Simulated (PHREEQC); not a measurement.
Predominance of Mn at 25 °C: total Mn 2e-06 mol/kgw, F 0.00021, in an inert sodium salt; pH is set by adding NaOH or an inert acid, and the ionic strength runs from 0.10 to 0.24 mol/kgw over the map. No CO2 enters from the air. The second axis is pe, inside the stability field of water, with full redox equilibrium. Solids allowed: Pyrochroite, Pyrolusite, Manganite, Hausmannite, Bixbyite. Others were left out.  Each point names the form that holds most of the Mn.

Computed with PHREEQC (ion-association model, wateq4f.dat).

Task: Which form predominates at each of these points? (1) pH 12, pe -7 (Eh -0.41 V); (2) pH 10, pe 8 (Eh 0.47 V); (3) pH 13, pe 7 (Eh 0.41 V); (4) pH 2, pe 16 (Eh 0.95 V); (5) pH 5, pe 2 (Eh 0.12 V); (6) pH 11, pe 2 (Eh 0.12 V).

Result: (1) Pyrochroite (solid); (2) Pyrolusite (solid); (3) Pyrolusite (solid); (4) Mn+2; (5) Mn+2; (6) Hausmannite (solid).

Phases and species missing from the database can't appear, and slow reactions may keep a real system off this map.
